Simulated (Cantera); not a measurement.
A Cantera script and its output.

```python
import numpy as np
import cantera as ct

gas = ct.Solution("gri30.yaml")
gas.TPX = 475, 500000, {'C2H6': 1, 'O2': 6.86, 'N2': 38.4}
inlet = ct.Reservoir(gas, clone=True)
gas.equilibrate("HP")  # start burning
reactor = ct.IdealGasConstPressureReactor(gas, energy="on", clone=False)
exhaust = ct.Reservoir(gas, clone=True)
tau = [0.037, 0.017, 0.0078, 0.0036, 0.0016, 0.00075, 0.00035, 0.00016, 7.3e-05, 3.4e-05, 1.5e-05, 7.1e-06, 3.3e-06][0]
for a, b in ((inlet, reactor), (reactor, exhaust)):
    ct.MassFlowController(a, b, mdot=lambda t: reactor.mass / tau)
net = ct.ReactorNet([reactor])
show = ['C2H6', 'O2', 'O', 'NO', 'HCN', 'OH']

rows = []
print(f"{'tau/s':>10s}{'T/K':>9s}" + "".join(f"{s:>11s}" for s in show))
for tau in [0.037, 0.017, 0.0078, 0.0036, 0.0016, 0.00075, 0.00035, 0.00016, 7.3e-05, 3.4e-05, 1.5e-05, 7.1e-06, 3.3e-06]:
    net.initial_time = 0.0
    net.advance(30 * tau)
    before = gas.X
    net.advance(40 * tau)
    drift = np.max(np.abs(gas.X - before) / (gas.X + 1e-9))
    rows.append([gas.T, *gas[show].X, drift])
    print(f"{tau:10.3e}{gas.T:9.1f}" + "".join(f"{x:11.3e}" for x in gas[show].X))
```

It prints:

```
     tau/s      T/K       C2H6         O2          O         NO        HCN         OH
 3.700e-02   1366.4  1.697e-05  7.272e-02  8.857e-06  3.749e-07  9.919e-10  5.808e-05
 1.700e-02   1349.5  3.931e-05  7.380e-02  1.205e-05  1.935e-07  8.636e-10  5.163e-05
 7.800e-03    475.0  2.162e-02  1.483e-01 -1.560e-34 -3.160e-27 -2.013e-23 -1.470e-32
 3.600e-03    475.0  2.162e-02  1.483e-01  2.741e-35 -7.138e-31 -4.548e-27 -7.325e-37
 1.600e-03    475.0  2.162e-02  1.483e-01 -4.335e-37 -4.509e-32 -2.873e-28  2.176e-37
 7.500e-04    475.0  2.162e-02  1.483e-01  1.930e-37 -2.848e-33 -1.815e-29  1.514e-37
 3.500e-04    475.0  2.162e-02  1.483e-01  1.927e-38 -1.799e-34 -1.146e-30  7.440e-38
 1.600e-04    475.0  2.162e-02  1.483e-01  3.130e-39 -1.136e-35 -7.240e-32  3.499e-38
 7.300e-05    475.0  2.162e-02  1.483e-01  1.339e-40 -7.178e-37 -4.573e-33  1.590e-38
 3.400e-05    475.0  2.162e-02  1.483e-01  1.772e-40 -4.534e-38 -2.889e-34  7.339e-39
 1.500e-05    475.0  2.162e-02  1.483e-01  1.189e-40 -2.864e-39 -1.825e-35  3.206e-39
 7.100e-06    475.0  2.162e-02  1.483e-01  7.713e-41 -1.809e-40 -1.153e-36  1.452e-39
 3.300e-06    475.0  2.162e-02  1.483e-01  4.408e-41 -1.143e-41 -7.281e-38  6.290e-40
```

Cantera simulation using GRI-Mech 3.0 (53 species, 325 reactions); the numbers are that mechanism's predictions, not measurements.
